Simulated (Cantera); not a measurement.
Charge: 1 mol CHF3, 5.4 mol H2, at 1423 K and 3.60 Pa.

Cantera equilibrium calculation (NASA polynomials, part measured and part estimated; ideal gas, pure solids and liquids). Candidate condensed phases: C, C6H6, C7H8, C8H18; 95 gas species. The numbers say what is thermodynamically allowed, not how fast it happens.

Base state: H2 0.594, HF 0.405, H 0.000853 (mole fractions); condensed: C(graphite).

Problem. What changes in the equilibrium state with this change: H2 from 5.4 to 0.076 mol?

Solution. 
```csv
species,before,after
HF,0.405,0.713
CF4,<1e-9,0.285
CF2,<1e-9,0.00113
H2,0.594,<1e-9
F,8.91e-9,0.000785
CF3,<1e-9,5.90e-5
H,0.000853,1.70e-8
"C(graphite), mol",1.000,0.537
```
Gases not in the tables: C2F6 and larger saturated fluorocarbons.
